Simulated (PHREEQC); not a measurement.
0.051 mol of Pyrite (FeS2) reacts with 1 kg of water holding 0.00033 mol/kgw NaOH at 25 °C by the database's rate law, with log area 1.5 (m² per mol), exponents 0.67, 0.5 (O2) and -0.11 (H+). Oxygen alone is held at its pressure in air (log pO2 = -0.68). CO2 from the air is kept out. The run lets Fe(OH)3(a) precipitate or redissolve, and no other solid.

The numbers come from PHREEQC with the ion-association model, phreeqc.dat.

```csv
time (s),pH,dissolved Fe (mol/kgw),dissolved S (mol/kgw),Fe(OH)3(a) (mol)
900,10.49,6.40e-7,4.37e-6,1.54e-6
1430,10.48,6.31e-7,6.93e-6,2.84e-6
3580,10.46,5.91e-7,1.73e-5,8.06e-6
5680,10.42,5.52e-7,2.73e-5,1.31e-5
9000,10.37,4.91e-7,4.30e-5,2.10e-5
22600,10.06,2.54e-7,0.000105,5.21e-5
35800,9.15,5.00e-8,0.000158,7.88e-5
90000,4.08,1.82e-5,0.000220,9.16e-5
143000,3.83,3.83e-5,0.000268,9.59e-5
226000,3.65,7.29e-5,0.000341,9.75e-5
568000,3.36,0.000234,0.000620,7.59e-5
900000,3.26,0.000400,0.000878,3.95e-5
```

Fe(OH)3(a) from the start (pH 10.49).
